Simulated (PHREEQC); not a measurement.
Consider water at 25 °C with 0.24 mol NH4Cl and 0.003 mol Na2CO3 per kg of water. Closed to the air; pH follows from the charge balance.

All values are PHREEQC results (ion-association model, wateq4f.dat), not measurements.

Q: Give the saturation index SI = log(IAP/K) of Nahcolite (NaHCO3), Halite (NaCl), before anything precipitates. Which could form?

A: Nahcolite -4.49; Halite -4.72. All of them are undersaturated. (pH 7.50.)
